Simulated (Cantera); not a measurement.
# Adiabatic ignition

An adiabatic, constant-pressure homogeneous reactor starts with C₂H₄ : O₂ : N₂ = 1 : 1.67 : 6.27 (molar parts), equivalence ratio 1.8, at 1675 K and 0.987 atm.

Cantera simulation using GRI-Mech 3.0 (53 species, 325 reactions); the numbers are that mechanism's predictions, not measurements. GRI-Mech 3.0 was tuned for natural gas; its chemistry of ethylene as a main component is partial and can be far from experiment.

```tsv
t (s)	T (K)	x C₂H₄	x O₂	x CH₄	x OH	x N₂O
1.00e-6	1675	0.112	0.187	6.70e-10	1.93e-8	<1e-12
4.27e-6	1675	0.112	0.187	1.48e-7	6.77e-7	1.44e-11
1.82e-5	2675	0.000211	0.0290	0.00100	0.00632	5.63e-8
7.77e-5	2951	<1e-12	0.000731	2.71e-12	0.00893	1.25e-7
0.000331	2898	<1e-12	0.000970	1.02e-12	0.00994	1.06e-7
0.00141	2883	<1e-12	0.000977	<1e-12	0.00991	1.16e-7
0.00603	2882	<1e-12	0.000970	<1e-12	0.00988	1.19e-7
0.0257	2882	<1e-12	0.000970	<1e-12	0.00988	1.19e-7
0.110	2882	<1e-12	0.000970	<1e-12	0.00988	1.19e-7
0.469	2882	<1e-12	0.000970	<1e-12	0.00988	1.19e-7
2.00	2882	<1e-12	0.000970	<1e-12	0.00988	1.19e-7
```
x: mole fraction; the columns are a selection and need not sum to one.

- time of steepest temperature rise = 17.2 µs
- temperature at 2.00 s = 2882 K
- equilibrium temperature = 2882 K
- x(C₂H₄) at 2.00 s = <1e-12 (gas-phase equilibrium <1e-12)
- x(O₂) at 2.00 s = 0.000970 (gas-phase equilibrium 0.000970)
- x(CH₄) at 2.00 s = <1e-12 (gas-phase equilibrium 1.03e-12)
